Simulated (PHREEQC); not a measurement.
Part of a PHREEQC output (ion-association model, wateq4f.dat) (species under 1e-09 mol/kgw left out):

```
Initial solution 1.

-----------------------------Solution composition------------------------------

	Elements           Molality       Moles

	F                 6.002e-01   6.002e-01
	N(-3)             3.000e-01   3.000e-01
	Si                3.200e-05   3.200e-05

----------------------------Description of solution----------------------------

                                       pH  =   3.171      Charge balance
                                       pe  =   4.000
                        Activity of water  =   0.987
                 Ionic strength (mol/kgw)  =   3.009e-01
                       Mass of water (kg)  =   1.000e+00
                 Total alkalinity (eq/kg)  =  -3.002e-01
                       Temperature (°C)  =  10.00
                  Electrical balance (eq)  =   7.020e-18
 Percent error, 100*(Cat-|An|)/(Cat+|An|)  =   0.00
                               Iterations  =  11
                                  Total H  = 1.125125e+02
                                  Total O  = 5.550622e+01

----------------------------Distribution of species----------------------------

                                               Log       Log       Log    mole V
   Species          Molality    Activity  Molality  Activity     Gamma  cm³/mol

   H+              8.577e-04   6.741e-04    -3.067    -3.171    -0.105      0.00
   H2O             5.551e+01   9.870e-01     1.744    -0.006     0.000     18.02
F             6.002e-01
   F-              2.177e-01   1.479e-01    -0.662    -0.830    -0.168     (0)
   HF              1.074e-01   1.151e-01    -0.969    -0.939     0.030     (0)
   HF2-            8.312e-02   5.646e-02    -1.080    -1.248    -0.168     (0)
   H2F2            5.434e-02   5.823e-02    -1.265    -1.235     0.030     (0)
   SiF6-2          3.200e-05   8.483e-06    -4.495    -5.071    -0.577     (0)
N(-3)         3.000e-01
   NH4+            3.000e-01   2.217e-01    -0.523    -0.654    -0.131     (0)
   NH3             6.127e-08   6.127e-08    -7.213    -7.213     0.000     (0)
Si            3.200e-05
   SiF6-2          3.200e-05   8.483e-06    -4.495    -5.071    -0.577     (0)

------------------------------Saturation indices-------------------------------

  Phase               SI** log IAP   log K(283 K,   1 atm)

  Chalcedony      -14.49    -18.23   -3.73  SiO2
  Cristobalite    -14.43    -18.23   -3.80  SiO2
  H2(g)           -14.34    -17.42   -3.08  H2
  H2O(g)           -1.92     -0.01    1.92  H2O
  NH3(g)           -9.30     -7.21    2.09  NH3
  O2(g)           -59.87    -62.64   -2.77  O2
  Quartz          -14.02    -18.23   -4.21  SiO2
  Silicagel       -15.04    -18.23   -3.19  SiO2
  SiO2(a)         -15.39    -18.23   -2.84  SiO2

**For a gas, SI = log10(fugacity). Fugacity = pressure * phi / 1 atm.
  For ideal gases, phi = 1.
```

**Question.** What share of the F does its main species hold, and what mean charge does dissolved F carry?

**Answer.** F- holds 36 % of the F; over all its species the charge per F is -0.50.

Precipitation was switched off in this run. Complexes and solids missing from the database can't appear. wateq4f.dat counts part of the HF as a dimer, H2F2, which phreeqc.dat doesn't know; its constant is uncertain. At this temperature some constants are extrapolated from 25 °C, and those without enthalpy data are left unchanged. SiF6-2 is the database's only silicon fluoride. Rows of some solids may be left out of the saturation table. The pe isn't typed and stays at its default of 4, so the indices of metals, sulfur and redox gases mean little. Solids whose constants lack an enthalpy keep their 25 °C log K in the table.
